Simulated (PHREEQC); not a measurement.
PHREEQC input (ion-association model, wateq4f.dat):

```
SOLUTION 1
  temp 15
  units mol/kgw
  pH 7 charge
  Cl 0.018
  S(6) 0.00291
  Zn 0.00021
  Mn(2) 0.0027
END
```

Output:

```
Initial solution 1.

-----------------------------Solution composition------------------------------

	Elements           Molality       Moles

	Cl                1.800e-02   1.800e-02
	Mn(2)             2.700e-03   2.700e-03
	S(6)              2.910e-03   2.910e-03
	Zn                2.100e-04   2.100e-04

----------------------------Description of solution----------------------------

                                       pH  =   1.829      Charge balance
                                       pe  =   4.000
                        Activity of water  =   0.999
                 Ionic strength (mol/kgw)  =   2.634e-02
                       Mass of water (kg)  =   1.000e+00
                 Total alkalinity (eq/kg)  =  -1.800e-02
                       Temperature (°C)  =  15.00
                  Electrical balance (eq)  =   2.232e-13
 Percent error, 100*(Cat-|An|)/(Cat+|An|)  =   0.00
                               Iterations  =   9
                                  Total H  = 1.110304e+02
                                  Total O  = 5.551786e+01

----------------------------Distribution of species----------------------------

                                               Log       Log       Log    mole V
   Species          Molality    Activity  Molality  Activity     Gamma  cm³/mol

   H+              1.683e-02   1.483e-02    -1.774    -1.829    -0.055      0.00
   OH-             3.558e-13   3.038e-13   -12.449   -12.517    -0.069     (0)
   H2O             5.551e+01   9.993e-01     1.744    -0.000     0.000     18.03
Cl            1.800e-02
   Cl-             1.790e-02   1.529e-02    -1.747    -1.816    -0.068     (0)
   MnCl+           9.937e-05   8.568e-05    -4.003    -4.067    -0.064     (0)
   ZnCl+           3.222e-06   2.761e-06    -5.492    -5.559    -0.067     (0)
   MnCl2           5.685e-07   5.720e-07    -6.245    -6.243     0.003     (0)
   ZnCl2           4.215e-08   4.241e-08    -7.375    -7.373     0.003     (0)
   MnCl3-          2.794e-09   2.409e-09    -8.554    -8.618    -0.064     (0)
   ZnCl3-          7.982e-10   6.839e-10    -9.098    -9.165    -0.067     (0)
   ZnCl4-2         8.735e-12   4.829e-12   -11.059   -11.316    -0.257     (0)
   ZnOHCl          3.591e-12   3.612e-12   -11.445   -11.442     0.003     (0)
H(0)          3.430e-15
   H2              1.715e-15   1.725e-15   -14.766   -14.763     0.003     (0)
Mn(2)         2.700e-03
   Mn+2            2.429e-03   1.375e-03    -2.615    -2.862    -0.247     (0)
   MnSO4           1.709e-04   1.720e-04    -3.767    -3.765     0.003     (0)
   MnCl+           9.937e-05   8.568e-05    -4.003    -4.067    -0.064     (0)
   MnCl2           5.685e-07   5.720e-07    -6.245    -6.243     0.003     (0)
   MnCl3-          2.794e-09   2.409e-09    -8.554    -8.618    -0.064     (0)
   MnOH+           1.189e-12   1.025e-12   -11.925   -11.989    -0.064     (0)
   Mn(OH)3-        7.738e-33   6.672e-33   -32.111   -32.176    -0.064     (0)
O(0)          0.000e+00
   O2              0.000e+00   0.000e+00   -66.196   -66.194     0.003     (0)
S(6)          2.910e-03
   SO4-2           1.553e-03   8.566e-04    -2.809    -3.067    -0.258     (0)
   HSO4-           1.166e-03   1.002e-03    -2.933    -2.999    -0.066     (0)
   MnSO4           1.709e-04   1.720e-04    -3.767    -3.765     0.003     (0)
   ZnSO4           1.951e-05   1.963e-05    -4.710    -4.707     0.003     (0)
   Zn(SO4)2-2      2.720e-07   1.480e-07    -6.565    -6.830    -0.264     (0)
Zn            2.100e-04
   Zn+2            1.870e-04   1.058e-04    -3.728    -3.975    -0.247     (0)
   ZnSO4           1.951e-05   1.963e-05    -4.710    -4.707     0.003     (0)
   ZnCl+           3.222e-06   2.761e-06    -5.492    -5.559    -0.067     (0)
   Zn(SO4)2-2      2.720e-07   1.480e-07    -6.565    -6.830    -0.264     (0)
   ZnCl2           4.215e-08   4.241e-08    -7.375    -7.373     0.003     (0)
   ZnCl3-          7.982e-10   6.839e-10    -9.098    -9.165    -0.067     (0)
   ZnCl4-2         8.735e-12   4.829e-12   -11.059   -11.316    -0.257     (0)
   ZnOH+           4.155e-12   3.568e-12   -11.381   -11.448    -0.066     (0)
   ZnOHCl          3.591e-12   3.612e-12   -11.445   -11.442     0.003     (0)
   Zn(OH)2         6.016e-18   6.052e-18   -17.221   -17.218     0.003     (0)
   Zn(OH)3-        1.502e-27   1.290e-27   -26.823   -26.889    -0.066     (0)
   Zn(OH)4-2       2.532e-38   1.378e-38   -37.596   -37.861    -0.264     (0)

------------------------------Saturation indices-------------------------------

  Phase               SI** log IAP   log K(288 K,   1 atm)

  Bianchite        -5.28     -7.04   -1.76  ZnSO4:6H2O
  Birnessite      -31.15     12.45   43.60  MnO2
  Goslarite        -5.00     -7.04   -2.04  ZnSO4:7H2O
  H2(g)           -11.66    -14.76   -3.11  H2
  H2O(g)           -1.78     -0.00    1.78  H2O
  Hausmannite     -49.54     14.05   63.59  Mn3O4
  Manganite       -18.72      6.62   25.34  MnOOH
  MnCl2:4H2O       -8.76     -6.49    2.27  MnCl2:4H2O
  MnSO4            -8.99     -5.93    3.06  MnSO4
  Nsutite         -30.11     12.45   42.56  MnO2
  O2(g)           -63.38    -66.19   -2.81  O2
  Pyrochroite     -14.40      0.80   15.20  Mn(OH)2
  Pyrolusite      -30.58     12.45   43.04  MnO2
  Zincite(c)      -12.01     -0.32   11.70  ZnO
  Zincosite       -10.54     -7.04    3.50  ZnSO4
  Zn(OH)2-a       -12.77     -0.32   12.45  Zn(OH)2
  Zn(OH)2-b       -12.07     -0.32   11.75  Zn(OH)2
  Zn(OH)2-c       -12.52     -0.32   12.20  Zn(OH)2
  Zn(OH)2-e       -11.82     -0.32   11.50  Zn(OH)2
  Zn(OH)2-g       -12.03     -0.32   11.71  Zn(OH)2
  Zn2(OH)2SO4     -14.86     -7.36    7.50  Zn2(OH)2SO4
  Zn2(OH)3Cl      -19.48     -4.28   15.20  Zn2(OH)3Cl
  Zn3O(SO4)2      -35.00    -14.40   20.60  ZnO:2ZnSO4
  Zn4(OH)6SO4     -36.40     -8.00   28.40  Zn4(OH)6SO4
  Zn5(OH)8Cl2     -47.38     -8.88   38.50  Zn5(OH)8Cl2
  ZnCl2           -15.08     -7.61    7.47  ZnCl2
  ZnMetal         -38.67    -11.98   26.69  Zn
  ZnO(a)          -11.63     -0.32   11.31  ZnO
  ZnSO4:H2O        -6.74     -7.04   -0.30  ZnSO4:H2O

**For a gas, SI = log10(fugacity). Fugacity = pressure * phi / 1 atm.
  For ideal gases, phi = 1.
```

Precipitation was switched off in this run. Rows of some solids may be left out of the saturation table. The pe isn't typed and stays at its default of 4, so the indices of metals, sulfur and redox gases mean little. Solids whose constants lack an enthalpy keep their 25 °C log K in the table.
